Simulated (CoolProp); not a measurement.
A single-stage vapour-compression cycle with R1123: evaporating at 208.15 K (dew point), condensing at 251.15 K (bubble point), superheat 10 K, subcooling 5 K, compressor efficiency 0.65, no pressure losses. Each further row changes one setting.

The numbers come from the reference Helmholtz-energy equation of state, Akasaka 2020 in CoolProp.

```tsv
case	cooling COP	pressure ratio	discharge temperature (K)	refrigerating effect (kJ/kg)	volumetric capacity (kJ/m³)
as stated	?	6.46	311.9	185	715
evaporating temperature 213.15 K	3.16	4.97	304.2	188	929
condensing temperature 246.15 K	3.09	?	?	192	742
subcooling 10 K	2.76	6.46	311.9	192	742
superheat 20 K	?	6.46	?	192	?
compressor efficiency 0.55	2.26	6.46	?	185	715
```

Problem. What belongs in the gaps?

Solution. 
- as stated, cooling COP: 2.67
- condensing temperature 246.15 K, pressure ratio: 5.40
- condensing temperature 246.15 K, discharge temperature (K): 302.7
- superheat 20 K, cooling COP: 2.64
- superheat 20 K, discharge temperature (K): 323.4
- superheat 20 K, volumetric capacity (kJ/m³): 708
- compressor efficiency 0.55, discharge temperature (K): 325.7
